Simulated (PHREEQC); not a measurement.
Predominance of Ca at 10 °C: total Ca 2e-06 mol/kgw, Cl 0.00051, in an inert sodium salt; pH is set by adding NaOH or an inert acid, and the ionic strength runs from 0.012 to 0.41 mol/kgw over the map. No CO2 enters from the air. The second axis is log10 of total P in mol/kgw; Ca is present as Ca, under 0.21 atm of O2. Only these solids could form: Portlandite, Hydroxyapatite.  Each point names the form that holds most of the Ca.

Model: ion-association model, wateq4f.dat, run in PHREEQC.

```
log total P | pH from 2 to 12 in steps of 0.62
  -1.2 | a a a a a a a a c c c b b b b b b
 -1.53 | a a a a a a a a a c c b b b b b b
 -1.87 | a a a a a a a a a a a b b b b b b
  -2.2 | a a a a a a a a a a a a b b b b b
 -2.53 | a a a a a a a a a a a a b b b b b
 -2.87 | a a a a a a a a a a a a b b b b b
  -3.2 | a a a a a a a a a a a a a b b b b
 -3.53 | a a a a a a a a a a a a a b b b b
 -3.87 | a a a a a a a a a a a a a a b b b
  -4.2 | a a a a a a a a a a a a a a b b b
 -4.53 | a a a a a a a a a a a a a a a d d
 -4.87 | a a a a a a a a a a a a a a a d d
  -5.2 | a a a a a a a a a a a a a a a a d
```

Key: a = Ca+2, b = CaPO4-, c = CaHPO4 (aq), d = Hydroxyapatite (solid).

Phases and species missing from the database can't appear, and slow reactions may keep a real system off this map. H3PO4, which wateq4f.dat lacks, is added to it with the constant of phreeqc.dat. Away from 25 °C the constants follow the database's enthalpies or fits; those with neither stay at their 25 °C values.
